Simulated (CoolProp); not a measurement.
A single-stage vapour-compression cycle with the fluid: evaporating at 209.15 K (dew point), condensing at 261.15 K (bubble point), superheat 10 K, subcooling 0 K, compressor efficiency 0.7, no pressure losses. The same conditions are run with several fluids, on thermodynamics alone (safety and materials aside).

Computed with CoolProp (reference Helmholtz-energy equation of state of each fluid (ammonia: Gao 2020; R115: Lemmon 2016; R404A: Lemmon 2003; hydrogen sulfide: Lemmon 2006; carbonyl sulfide: Lemmon 2006; R1234yf: Lemmon 2022)). Blends and air are pseudo-pure fits.

```json
[
 {"fluid": "ammonia", "cooling COP": "?", "pressure ratio": "16.0", "discharge temperature (K)": "490.3", "refrigerating effect (kJ/kg)": "1240", "volumetric capacity (kJ/m³)": "?"},
 {"fluid": "R115", "cooling COP": "2.17", "pressure ratio": "?", "discharge temperature (K)": "?", "refrigerating effect (kJ/kg)": "91.4", "volumetric capacity (kJ/m³)": "225"},
 {"fluid": "R404A", "cooling COP": "2.17", "pressure ratio": "?", "discharge temperature (K)": "312.1", "refrigerating effect (kJ/kg)": "153", "volumetric capacity (kJ/m³)": "314"},
 {"fluid": "hydrogen sulfide", "cooling COP": "2.16", "pressure ratio": "8.53", "discharge temperature (K)": "430.3", "refrigerating effect (kJ/kg)": "456", "volumetric capacity (kJ/m³)": "726"},
 {"fluid": "carbonyl sulfide", "cooling COP": "2.23", "pressure ratio": "8.79", "discharge temperature (K)": "391.6", "refrigerating effect (kJ/kg)": "262", "volumetric capacity (kJ/m³)": "445"},
 {"fluid": "R1234yf", "cooling COP": "2.25", "pressure ratio": "12.5", "discharge temperature (K)": "?", "refrigerating effect (kJ/kg)": "143", "volumetric capacity (kJ/m³)": "149"}
]
```

### Question
Some entries are withheld; supply them.

### Answer

- ammonia, cooling COP: 2.09
- ammonia, volumetric capacity (kJ/m³): 195
- R115, pressure ratio: 10.3
- R115, discharge temperature (K): 288.0
- R404A, pressure ratio: 10.9
- R1234yf, discharge temperature (K): 300.7
